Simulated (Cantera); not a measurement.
Premixed flame

A freely propagating, adiabatic, planar premixed flame of C2H6 : O2 : N2 = 1 : 5.07 : 19.1 (molar parts), equivalence ratio 0.69, unburnt at 375 K and 10.0 bar; mixture-averaged transport, grid criteria slope 0.08 and curve 0.16, no radiation.

Cantera simulation using GRI-Mech 3.0 (53 species, 325 reactions); the numbers are that mechanism's predictions, not measurements. Burning velocities carry a grid error of a few per cent, more on coarse grids.

```csv
z (mm),T (K),u (m/s),x C2H6,x O2,x CH2O,x CO,x NO2,x CO2
-0.302,376,0.148,0.0397,0.201,2.59e-7,1.96e-5,<1e-8,7.40e-6
-0.201,384,0.151,0.0396,0.201,2.16e-6,0.000124,<1e-8,6.26e-5
-0.151,410,0.162,0.0393,0.198,1.18e-5,0.000512,3.12e-8,0.000346
-0.101,534,0.211,0.0370,0.188,8.03e-5,0.00250,1.85e-7,0.00243
-0.0504,935,0.375,0.0251,0.151,0.000409,0.00985,7.08e-7,0.0133
-0.0252,1278,0.517,0.0112,0.118,0.000734,0.0169,6.53e-7,0.0260
0,1631,0.663,0.000426,0.0825,0.000304,0.0224,8.49e-8,0.0445
0.0252,1789,0.724,1.95e-7,0.0681,9.64e-6,0.0143,3.28e-8,0.0608
0.0504,1850,0.745,<1e-8,0.0639,2.14e-7,0.00745,3.78e-8,0.0691
0.101,1896,0.762,<1e-8,0.0614,<1e-8,0.00252,4.22e-8,0.0749
0.201,1917,0.769,<1e-8,0.0605,<1e-8,0.000570,3.22e-8,0.0772
0.403,1922,0.771,<1e-8,0.0604,<1e-8,0.000120,2.24e-8,0.0777
0.806,1923,0.771,<1e-8,0.0604,<1e-8,6.99e-5,2.25e-8,0.0777
```
x: mole fraction of selected species; z is measured from the peak of heat release.

The laminar burning velocity comes out as 14.7 cm/s and the thermal thickness is 0.101 mm. The peak x(CH2O) is 0.000765 and the peak x(CO) is 0.0225. The grid points is 144.
